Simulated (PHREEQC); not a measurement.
Part of a PHREEQC output (Pitzer model, pitzer.dat) (species under 1e-09 mol/kgw left out):

```
Initial solution 1.

-----------------------------Solution composition------------------------------

	Elements           Molality       Moles

	C(4)              2.800e-01   2.800e-01
	Cl                2.000e-01   2.000e-01
	Na                7.600e-01   7.600e-01

----------------------------Description of solution----------------------------

                                       pH  =  11.080      Charge balance
                                       pe  =   4.000
    Specific Conductance (µS/cm,  45°C)  = 73118
                        Density (g/cm³)  =   1.02645
                               Volume (L)  =   1.01466
                        Activity of water  =   0.982
                 Ionic strength (mol/kgw)  =   1.032e+00
                       Mass of water (kg)  =   1.000e+00
                 Total alkalinity (eq/kg)  =   5.600e-01
                       Total CO2 (mol/kg)  =   2.800e-01
                       Temperature (°C)  =  45.00
                  Electrical balance (eq)  =  -3.132e-10
 Percent error, 100*(Cat-|An|)/(Cat+|An|)  =  -0.00
                               Iterations  =  14
                         Gamma iterations  =   4
                      Osmotic coefficient  =   0.80362
                         Density of water  =   0.99021
                                  Total H  = 1.110275e+02
                                  Total O  = 5.635376e+01

----------------------------Distribution of species----------------------------

                                                    MacInnes  MacInnes
                                MacInnes       Log       Log       Log    mole V
   Species          Molality    Activity  Molality  Activity     Gamma  cm³/mol

   OH-             7.539e-03   4.761e-03    -2.123    -2.322    -0.200     -1.53
   H2O             5.551e+01   9.821e-01     1.744    -0.008     0.000     18.19
C(4)          2.800e-01
   CO3-2           2.725e-01   2.957e-02    -0.565    -1.529    -0.964      1.62
   HCO3-           7.539e-03   3.956e-03    -2.123    -2.403    -0.280     28.13
   CO2             5.612e-08   6.373e-08    -7.251    -7.196     0.055     35.41
Cl            2.000e-01
   Cl-             2.000e-01   1.209e-01    -0.699    -0.918    -0.219     19.29
Na            7.600e-01
   Na+             7.600e-01   4.464e-01    -0.119    -0.350    -0.231      0.36

------------------------------Saturation indices-------------------------------

  Phase               SI** log IAP   log K(318 K,   1 atm)

  CO2(g)           -5.53     -7.20   -1.67  CO2
  H2O(g)           -1.03     -0.01    1.03  H2O
  Halite           -2.88     -1.27    1.61  NaCl
  Nahcolite        -2.22    -12.96  -10.74  NaHCO3
  Natron           -1.48     -2.31   -0.82  Na2CO3:10H2O
  Trona            -3.82    -15.20  -11.38  Na3H(CO3)2:2H2O

**For a gas, SI = log10(fugacity). Fugacity = pressure * phi / 1 atm.
  For ideal gases, phi = 1.
```

### Question
What share of the C does its main species hold, and what mean charge does dissolved C carry?

### Answer
CO3-2 holds 97 % of the C; over all its species the charge per C is -1.97.

No solid was allowed to form. Species that the database lacks are ignored. In brines, pH and single-ion activities rest on the MacInnes convention. Away from 25 °C the constants follow the database's enthalpies or fits; those with neither stay at their 25 °C values. Rows of some solids may be left out of the saturation table. The pe isn't typed and stays at its default of 4, so the indices of metals, sulfur and redox gases mean little. Solids whose constants lack an enthalpy keep their 25 °C log K in the table.
